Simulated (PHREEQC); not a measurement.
Model water analysis in mg/L, 20 °C, pH 3.27, pe 9:

```json
[
 {"constituent": "Na", "mg/L": "12.8"},
 {"constituent": "K", "mg/L": "29.6"},
 {"constituent": "Ca", "mg/L": "78.9"},
 {"constituent": "Mg", "mg/L": "41.2"},
 {"constituent": "Cl", "mg/L": "95.6"},
 {"constituent": "S(6) as SO4", "mg/L": "329"},
 {"constituent": "Ba", "mg/L": "2.75"}
]
```

Valence states are taken as typed.

The numbers come from PHREEQC with the ion-association model, phreeqc.dat.

Each row changes one thing in this solution. Precipitation was switched off in this run.

```json
[
 {"case": "as made", "ionic strength (mol/kgw)": "0.0139", "SO4-2 (mol/kgw)": "0.00270", "Mg+2 (mol/kgw)": "0.00139", "MgSO4 (mol/kgw)": "0.000310", "CaSO4 (mol/kgw)": "0.000307", "HSO4- (mol/kgw)": "8.99e-5", "SI of Gypsum (CaSO4:2H2O)": "-1.16", "SI of Halite (NaCl)": "-7.49"},
 {"case": "S(6) from 329 to 658 mg/L", "ionic strength (mol/kgw)": "0.0191", "SO4-2 (mol/kgw)": "0.00565", "Mg+2 (mol/kgw)": "0.00120", "MgSO4 (mol/kgw)": "0.000495", "CaSO4 (mol/kgw)": "0.000498", "HSO4- (mol/kgw)": "0.000179", "SI of Gypsum (CaSO4:2H2O)": "-0.95", "SI of Halite (NaCl)": "-7.51"},
 {"case": "temperature from 20 to 90 °C at the same typed pH", "ionic strength (mol/kgw)": "0.0118", "SO4-2 (mol/kgw)": "0.00199", "Mg+2 (mol/kgw)": "0.00100", "MgSO4 (mol/kgw)": "0.000693", "CaSO4 (mol/kgw)": "0.000323", "HSO4- (mol/kgw)": "0.000393", "SI of Gypsum (CaSO4:2H2O)": "-1.12", "SI of Halite (NaCl)": "-7.55"}
]
```

Species that the database lacks are ignored. Some of these states are supersaturated (in Barite, for instance). Constants without temperature data keep their 25 °C values here.
